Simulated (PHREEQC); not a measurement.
PHREEQC input (ion-association model, phreeqc.dat):

```
SOLUTION 1
  temp 75
  units mmol/kgw
  pH 7 charge
  N(5) 13
  Al 1.5
  B 0.032
END
```

Output (species under 1e-08 mol/kgw left out):

```
Initial solution 1.

-----------------------------Solution composition------------------------------

	Elements           Molality       Moles

	Al                1.500e-03   1.500e-03
	B                 3.200e-05   3.200e-05
	N(5)              1.300e-02   1.300e-02

----------------------------Description of solution----------------------------

                                       pH  =   2.123      Charge balance
                                       pe  =   4.000
    Specific Conductance (µS/cm,  75°C)  = 8832
                        Density (g/cm³)  =   0.97534
                               Volume (L)  =   1.02616
                        Activity of water  =   1.000
                 Ionic strength (mol/kgw)  =   1.746e-02
                       Mass of water (kg)  =   1.000e+00
                 Total alkalinity (eq/kg)  =  -8.500e-03
                       Temperature (°C)  =  75.00
                  Electrical balance (eq)  =   8.941e-18
 Percent error, 100*(Cat-|An|)/(Cat+|An|)  =   0.00
                               Iterations  =  13
                                  Total H  = 1.110211e+02
                                  Total O  = 5.554533e+01

----------------------------Distribution of species----------------------------

                                               Log       Log       Log    mole V
   Species          Molality    Activity  Molality  Activity     Gamma  cm³/mol

   H+              8.522e-03   7.539e-03    -2.069    -2.123    -0.053      0.00
   H2O             5.551e+01   9.996e-01     1.744    -0.000     0.000     18.48
Al            1.500e-03
   Al+3            1.478e-03   4.905e-04    -2.830    -3.309    -0.479    -45.51
   AlOH+2          2.145e-05   1.233e-05    -4.669    -4.909    -0.240    -29.62
   Al(OH)2+        3.844e-07   3.347e-07    -6.415    -6.475    -0.060     (0)
B             3.200e-05
   H3BO3           3.200e-05   3.213e-05    -4.495    -4.493     0.002     41.59
N(5)          1.300e-02
   NO3-            1.300e-02   1.117e-02    -1.886    -1.952    -0.066     32.14

------------------------------Saturation indices-------------------------------

  Phase               SI** log IAP   log K(348 K,   1 atm)

  Al(OH)3(a)       -4.95      3.06    8.01  Al(OH)3
  Gibbsite         -2.65      3.06    5.71  Al(OH)3
  H2(g)           -12.45    -15.58   -3.13  H2
  H2O(g)           -0.42     -0.00    0.42  H2O
  O2(g)           -44.30    -47.40   -3.10  O2

**For a gas, SI = log10(fugacity). Fugacity = pressure * phi / 1 atm.
  For ideal gases, phi = 1.
```

Precipitation was switched off in this run. Complexes and solids missing from the database can't appear. Constants without temperature data keep their 25 °C values here. Rows of some solids may be left out of the saturation table. The pe isn't typed and stays at its default of 4, so the indices of metals, sulfur and redox gases mean little. Solids whose constants lack an enthalpy keep their 25 °C log K in the table.
